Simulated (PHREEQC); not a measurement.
PHREEQC input (ion-association model, phreeqc.dat):

```
SOLUTION 1
  temp 45
  units mol/kgw
  pH 7 charge
  N(5) 0.1
  S(6) 0.00013
  Zn 0.00013
END
```

Output:

```
Initial solution 1.

-----------------------------Solution composition------------------------------

	Elements           Molality       Moles

	N(5)              1.000e-01   1.000e-01
	S(6)              1.300e-04   1.300e-04
	Zn                1.300e-04   1.300e-04

----------------------------Description of solution----------------------------

                                       pH  =   1.087      Charge balance
                                       pe  =   4.000
    Specific Conductance (µS/cm,  45°C)  = 52063
                        Density (g/cm³)  =   0.99339
                               Volume (L)  =   1.01301
                        Activity of water  =   0.997
                 Ionic strength (mol/kgw)  =   1.003e-01
                       Mass of water (kg)  =   1.000e+00
                 Total alkalinity (eq/kg)  =  -1.000e-01
                       Temperature (°C)  =  45.00
                  Electrical balance (eq)  =  -1.070e-15
 Percent error, 100*(Cat-|An|)/(Cat+|An|)  =  -0.00
                               Iterations  =   9
                                  Total H  = 1.111124e+02
                                  Total O  = 5.580674e+01

----------------------------Distribution of species----------------------------

                                               Log       Log       Log    mole V
   Species          Molality    Activity  Molality  Activity     Gamma  cm³/mol

   H+              9.989e-02   8.192e-02    -1.000    -1.087    -0.086      0.00
   OH-             6.508e-13   4.908e-13   -12.187   -12.309    -0.123     -3.34
   H2O             5.551e+01   9.966e-01     1.744    -0.001     0.000     18.19
H(0)          7.704e-14
   H2              3.852e-14   3.942e-14   -13.414   -13.404     0.010     28.59
N(5)          1.000e-01
   NO3-            1.000e-01   7.457e-02    -1.000    -1.127    -0.127     31.23
O(0)          0.000e+00
   O2              0.000e+00   0.000e+00   -59.536   -59.526     0.010     31.67
S(6)          1.300e-04
   HSO4-           1.112e-04   8.601e-05    -3.954    -4.065    -0.111     41.47
   SO4-2           1.876e-05   6.758e-06    -4.727    -5.170    -0.444     17.26
   ZnSO4           8.445e-08   8.642e-08    -7.073    -7.063     0.010     19.23
   Zn(SO4)2-2      1.146e-11   4.109e-12   -10.941   -11.386    -0.445      1.51
Zn            1.300e-04
   Zn+2            1.299e-04   4.722e-05    -3.886    -4.326    -0.440    -25.77
   ZnSO4           8.445e-08   8.642e-08    -7.073    -7.063     0.010     19.23
   Zn(SO4)2-2      1.146e-11   4.109e-12   -10.941   -11.386    -0.445      1.51
   ZnOH+           3.374e-12   2.611e-12   -11.472   -11.583    -0.111     (0)
   Zn(OH)2         8.598e-20   8.799e-20   -19.066   -19.056     0.010     (0)
   Zn(OH)3-        4.375e-30   3.385e-30   -29.359   -29.470    -0.111     (0)
   Zn(OH)4-2       0.000e+00   0.000e+00   -40.740   -41.185    -0.445     (0)

------------------------------Saturation indices-------------------------------

  Phase               SI** log IAP   log K(318 K,   1 atm)

  H2(g)           -10.27    -13.40   -3.13  H2
  H2O(g)           -1.03     -0.00    1.03  H2O
  O2(g)           -56.52    -59.53   -3.01  O2
  Zn(OH)2(e)      -13.66     -2.16   11.50  Zn(OH)2

**For a gas, SI = log10(fugacity). Fugacity = pressure * phi / 1 atm.
  For ideal gases, phi = 1.
```

Precipitation was switched off in this run. Constants without temperature data keep their 25 °C values here. Rows of some solids may be left out of the saturation table. The pe isn't typed and stays at its default of 4, so the indices of metals, sulfur and redox gases mean little. Solids whose constants lack an enthalpy keep their 25 °C log K in the table.
